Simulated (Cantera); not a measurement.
Input: 1 mol Si₃N₄, 0.0023 mol H₂O, 160 mol H₂, a varied amount of N₂O, equilibrated at 1.00 bar.

These are equilibrium values from Cantera (NASA tables, ideal gas, pure condensed phases), not measurements of a reactor. Candidate condensed phases: H₂O, Si, SiO₂, Si₂N₂O, Si₃N₄; 35 gas species. Mutual solubility and eutectic melting of coexisting phases are not modelled. The tables hold silica as quartz up to 1696 K and as liquid above; real silica turns to tridymite and cristobalite and melts near 1996 K. Gases not in the tables: Si(OH)₄. Kinetics and transport are ignored.

What condenses at these points (T in °C, n(N₂O) in mol): (1577, 4.2); (1477, 4.2); (1477, 0.3); (777, 1.5); (1477, 0.86); (1677, 0.66); (877, 1.1); (1177, 0.39)?


```tsv
T (°C)	n(N₂O) in mol	condensed phases	Si condensed (%)
1577	4.2	SiO₂	37.4
1477	4.2	SiO₂ + Si₂N₂O	88.5
1477	0.3	Si + Si₂N₂O + Si₃N₄	99.1
777	1.5	Si₂N₂O	100.0
1477	0.86	Si₂N₂O + Si₃N₄	99.3
1677	0.66	Si	77.3
877	1.1	Si₂N₂O + Si₃N₄	100.0
1177	0.39	Si₂N₂O + Si₃N₄	100.0
```
